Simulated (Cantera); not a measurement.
Standard-state values (1 bar) from the NASA 1993 polynomials, evaluated with Cantera. Values are per mole of reaction as written; species without (g) are pure solids or liquids, kept so even where they would boil at 1 bar.

3 LiCl(g) + 4 NH3(g) = 3 Li(g) + N(g) + 3 NH4Cl

| T (K) | ΔH° (kJ) | ΔS° (J/K) | ΔG° (kJ) | log10 K |
|---|---|---|---|---|
| 300 | 778.0 | -554.6 | 944.4 | -164.43 |
| 548 | ? | ? | ? | ? |
| 598 | ? | ? | ? | ? |
| 648 | ? | ? | ? | ? |
| 698 | ? | ? | ? | ? |
| 748 | 838.6 | -428.4 | 1159.0 | -80.94 |

Some entries are withheld; supply them.


- 548, ΔH° (kJ): 817.1
- 548, ΔS° (J/K): -461.6
- 548, ΔG° (kJ): 1070.0
- 548, log10 K: -101.99
- 598, ΔH° (kJ): 821.7
- 598, ΔS° (J/K): -453.4
- 598, ΔG° (kJ): 1092.9
- 598, log10 K: -95.46
- 648, ΔH° (kJ): 826.9
- 648, ΔS° (J/K): -445.2
- 648, ΔG° (kJ): 1115.4
- 648, log10 K: -89.91
- 698, ΔH° (kJ): 832.5
- 698, ΔS° (J/K): -436.9
- 698, ΔG° (kJ): 1137.4
- 698, log10 K: -85.12
